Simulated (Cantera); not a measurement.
Input (Python, Cantera) and output of one run.

```python
import numpy as np
import cantera as ct

gas_names = """
    C CCL CCLF3 CCL2 CCL2F2 CCL3 CCL3F CCL4 CF CF2 CF3 CF4 CH CHCL CHCLF2 CHCL2F CHCL3 CHF3 CH2 CH2CLF
    CH2CL2 CH2F2 CH3 CH3CL CH3F CH4 C2 C2CL2 C2CL4 C2CL6 C2F2 C2F4 C2H C2HCL C2HF C2H2,acetylene
    C2H2,vinylidene C2H3,vinyl C2H4 C2H5 C2H6 C3 C3H3,propargyl C3H4,allene C3H4,propyne C3H4,cyclo-
    C3H5,allyl C3H6,propylene C3H6,cyclo- C3H7,n-propyl C3H7,i-propyl C3H8 C4 C4H2 C4H4,1,3-cyclo-
    C4H6,butadiene C4H6,2-butyne C4H6,cyclo- C4H8,1-butene C4H8,cis2-buten C4H8,tr2-butene
    C4H8,isobutene C4H8,cyclo- C4H9,n-butyl C4H9,i-butyl C4H9,s-butyl C4H9,t-butyl C4H10,isobutane
    C4H10,n-butane C5 C5H6,1,3cyclo- C5H8,cyclo- C5H10,1-pentene C5H10,cyclo- C5H11,pentyl
    C5H11,t-pentyl C5H12,n-pentane C5H12,i-pentane CH3C(CH3)2CH3 C6H2 C6H5,phenyl C6H6 C6H10,cyclo-
    C6H12,1-hexene C6H12,cyclo- C6H13,n-hexyl C7H7,benzyl C7H8 C7H14,1-heptene C7H15,n-heptyl
    C7H16,n-heptane C8H8,styrene C8H10,ethylbenz C8H16,1-octene C8H17,n-octyl C8H18,isooctane
    C8H18,n-octane C9H19,n-nonyl C10H8,naphthale C10H21,n-decyl C12H9,o-bipheny C12H10,bipheny CL CLF
    CLF3 CL2 F F2 H HCL HF H2 H2F2 H3F3 H4F4 H5F5 H6F6 H7F7
""".split()
cond_names = """
    C(gr) C6H6(L) C7H8(L) C8H18(L),n-octa
""".split()


def load(file, names, dense=False):
    # The tables refer to 1 bar. Condensed volumes are neglected.
    table = {s.name: s for s in ct.Species.list_from_file(file)}
    out = []
    for n in names:
        d = dict(table[n].input_data)
        d["thermo"] = dict(d["thermo"], **{"reference-pressure": 1e5})
        if dense:
            d["equation-of-state"] = {"model": "constant-volume", "density": "1e6 g/cm^3"}
        out.append(ct.Species.from_dict(d))
    return out


gas = ct.Solution(thermo="ideal-gas", species=load("nasa_gas.yaml", gas_names))
cond = {s.name: ct.Solution(thermo="fixed-stoichiometry", species=[s], name=s.name)
        for s in load("nasa_condensed.yaml", cond_names, dense=True)}
atoms = {
    'CH2F2': {'C': 1, 'H': 2, 'F': 2},
    'HCl': {'H': 1, 'CL': 1},
    'H2': {'H': 2},
}
top_T = {'C(gr)': 4500}  # K; cautious upper limits of use, not melting points


def equilibrate(T, P, feed):
    n = {}
    for name, mol in feed.items():
        for a, k in atoms[name].items():
            n[a] = n.get(a, 0.0) + k * mol
    gas.TPX = T, P, n
    mass = sum(n.values()) * gas.mean_molecular_weight
    gas.equilibrate("TP")
    valid = [c for c in cond.values() if c.min_temp <= T <= top_T.get(c.name, c.max_temp)]
    mix = ct.Mixture([(gas, mass / gas.mean_molecular_weight)] + [(c, 0.0) for c in valid])
    mix.T, mix.P = T, P
    mix.equilibrate("TP", solver="gibbs", rtol=1e-10, max_steps=50000)
    return mix


results = []
T = 773  # K
P = 100000  # Pa
for m in [0.91, 1.1, 1.3, 1.5, 1.8, 2.1, 2.5, 2.9, 3.5, 4.1, 4.8, 5.7]:
    feed = {'CH2F2': 1, 'HCl': 0.095, 'H2': m}  # mol
    mix = equilibrate(T, P, feed)
    results.append((T, P, feed, dict(zip(mix.species_names, mix.species_moles))))

top = {s: max(r[3][s] / sum(r[3][g] for g in gas_names) for r in results) for s in gas_names}
cols = sorted((s for s in top if top[s] > 1e-05), key=lambda s: -top[s])[:9]
seen = [c for c in cond_names if any(r[3].get(c, 0) > 1e-12 for r in results)]
print("log10 of partial pressures in bar; condensed amounts in mol")
print(f"{'n(H2)':>10s}" + "".join(f"{s[:9]:>10s}" for s in cols + seen))
for T, P, feed, n in results:
    ng = sum(n[g] for g in gas_names)
    print(f"{feed['H2']:10.4g}" + "".join(f"{np.log10(max(n[s] / ng * P / 1e5, 1e-99)):10.3f}" for s in cols)
          + "".join(f"{n.get(c, 0):10.4g}" for c in seen))
```

Output:

```
log10 of partial pressures in bar; condensed amounts in mol
     n(H2)        HF        H2       CH4       HCL      H2F2     C(gr)
      0.91    -0.147    -0.738    -1.150    -1.470    -4.248    0.8015
       1.1    -0.168    -0.695    -1.065    -1.491    -4.289    0.7466
       1.3    -0.188    -0.660    -0.994    -1.511    -4.329    0.6873
       1.5    -0.207    -0.631    -0.936    -1.530    -4.368    0.6268
       1.8    -0.234    -0.596    -0.867    -1.557    -4.422    0.5342
       2.1    -0.260    -0.569    -0.812    -1.583    -4.472    0.4402
       2.5    -0.291    -0.540    -0.755    -1.614    -4.535     0.313
       2.9    -0.320    -0.518    -0.710    -1.643    -4.594    0.1844
       3.5    -0.361    -0.486    -0.662    -1.685    -4.676         0
       4.1    -0.415    -0.393    -0.716    -1.738    -4.783         0
       4.8    -0.469    -0.323    -0.770    -1.793    -4.892         0
       5.7    -0.531    -0.264    -0.832    -1.854    -5.016         0
```

These are equilibrium values from Cantera (NASA tables, ideal gas, pure condensed phases), not measurements of a reactor.
